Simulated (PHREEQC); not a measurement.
Predominance of Cd at 25 °C: total Cd 0.002 mol/kgw, in an inert sodium salt; pH is set by adding NaOH or an inert acid, and the ionic strength runs from 0.020 to 0.42 mol/kgw over the map. No CO2 enters from the air. The second axis is log10 of total C(4) in mol/kgw; Cd is present as Cd, under 0.21 atm of O2. Only these solids could form: Cd(OH)2, Otavite.  Each point names the form that holds most of the Cd.

The numbers come from PHREEQC with the ion-association model, wateq4f.dat.

```
log total C(4) | pH from 2 to 12 in steps of 0.83
    -1 | A A A A C C C C C C C C B
  -1.5 | A A A A C C C C C C C C B
    -2 | A A A A C C C C C C C C B
  -2.5 | A A A A C C C C C C C C B
    -3 | A A A A A A A C C C B B B
  -3.5 | A A A A A A A A B B B B B
    -4 | A A A A A A A A B B B B B
  -4.5 | A A A A A A A A B B B B B
    -5 | A A A A A A A A B B B B B
  -5.5 | A A A A A A A A B B B B B
    -6 | A A A A A A A A B B B B B
  -6.5 | A A A A A A A A B B B B B
    -7 | A A A A A A A A B B B B B
```

Key: A = Cd+2, B = Cd(OH)2 (solid), C = Otavite (solid).

Phases and species missing from the database can't appear, and slow reactions may keep a real system off this map.
